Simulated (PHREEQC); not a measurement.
PHREEQC input (ion-association model, phreeqc.dat):

```
SOLUTION 1
  temp 20
  units mol/kgw
  pH 7 charge
  Br 1.3
  Na 1.3
  P 0.35
  K 0.7
END
```

Output:

```
Initial solution 1.

-----------------------------Solution composition------------------------------

	Elements           Molality       Moles

	Br                1.300e+00   1.300e+00
	K                 7.000e-01   7.000e-01
	Na                1.300e+00   1.300e+00
	P                 3.500e-01   3.500e-01

----------------------------Description of solution----------------------------

                                       pH  =   8.769      Charge balance
                                       pe  =   4.000
    Specific Conductance (µS/cm,  20°C)  = 102384
                        Density (g/cm³)  =   1.12525
                               Volume (L)  =   1.06174
                        Activity of water  =   0.940
                 Ionic strength (mol/kgw)  =   2.094e+00
                       Mass of water (kg)  =   1.000e+00
                 Total alkalinity (eq/kg)  =   3.500e-01
                       Temperature (°C)  =  20.00
                  Electrical balance (eq)  =   3.671e-14
 Percent error, 100*(Cat-|An|)/(Cat+|An|)  =   0.00
                               Iterations  =   9
                                  Total H  = 1.113624e+02
                                  Total O  = 5.690622e+01

----------------------------Distribution of species----------------------------

                                               Log       Log       Log    mole V
   Species          Molality    Activity  Molality  Activity     Gamma  cm³/mol

   OH-             7.132e-06   3.785e-06    -5.147    -5.422    -0.275     -0.77
   H+              2.341e-09   1.700e-09    -8.631    -8.769    -0.139      0.00
   H2O             5.551e+01   9.401e-01     1.744    -0.027     0.000     18.05
Br            1.300e+00
   Br-             1.300e+00   6.484e-01     0.114    -0.188    -0.302     25.40
H(0)          2.659e-29
   H2              1.329e-29   2.153e-29   -28.876   -28.667     0.209     28.61
K             7.000e-01
   K+              6.649e-01   3.793e-01    -0.177    -0.421    -0.244     10.25
   KHPO4-          3.515e-02   2.190e-02    -1.454    -1.660    -0.206     41.97
Na            1.300e+00
   Na+             1.207e+00   1.009e+00     0.082     0.004    -0.078     -0.02
   NaHPO4-         9.350e-02   5.824e-02    -1.029    -1.235    -0.206    171.22
   NaOH            2.358e-16   3.819e-16   -15.627   -15.418     0.209     (0)
O(0)          2.242e-37
   O2              1.121e-37   1.816e-37   -36.950   -36.741     0.209     29.98
P             3.500e-01
   HPO4-2          2.187e-01   2.961e-02    -0.660    -1.529    -0.868     11.95
   NaHPO4-         9.350e-02   5.824e-02    -1.029    -1.235    -0.206    171.22
   KHPO4-          3.515e-02   2.190e-02    -1.454    -1.660    -0.206     41.97
   H2PO4-          1.339e-03   8.343e-04    -2.873    -3.079    -0.206     36.80
   PO4-3           1.332e-03   7.091e-06    -2.875    -5.149    -2.274    -13.25
   H3PO4           1.214e-10   1.966e-10    -9.916    -9.706     0.209     47.12

------------------------------Saturation indices-------------------------------

  Phase               SI** log IAP   log K(293 K,   1 atm)

  H2(g)           -25.58    -28.67   -3.09  H2
  H2O(g)           -1.66     -0.03    1.63  H2O
  O2(g)           -33.89    -36.74   -2.85  O2

**For a gas, SI = log10(fugacity). Fugacity = pressure * phi / 1 atm.
  For ideal gases, phi = 1.
```

This is a speciation only: nothing precipitates in the calculation. Caution: at this ionic strength the ion-association model is outside its range; a Pitzer model would be the better tool where its parameters exist. Species that the database lacks are ignored. Rows of some solids may be left out of the saturation table. The pe isn't typed and stays at its default of 4, so the indices of metals, sulfur and redox gases mean little. The printed conductance leaves out ions that have no diffusion coefficient in the database.
